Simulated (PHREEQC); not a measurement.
Make-up at 25 °C: 1.9 mol Na2CO3, 0.24 mol K2SO4 and 0.077 mol NaCl per kg of water. Closed to the air; pH follows from the charge balance.

Model: Pitzer model, pitzer.dat, run in PHREEQC.

Task: Give the saturation index SI = log(IAP/K) of Natron (Na2CO3:10H2O), Trona (Na3H(CO3)2:2H2O), Burkeite (Na6CO3(SO4)2), Sylvite (KCl), Nahcolite (NaHCO3), before anything precipitates. Which could form?

Result: Natron -0.28; Trona -2.28; Burkeite -3.67; Sylvite -2.79; Nahcolite -2.11. All of them are undersaturated. (pH 11.90.)

In brines, pH and single-ion activities rest on the MacInnes convention.
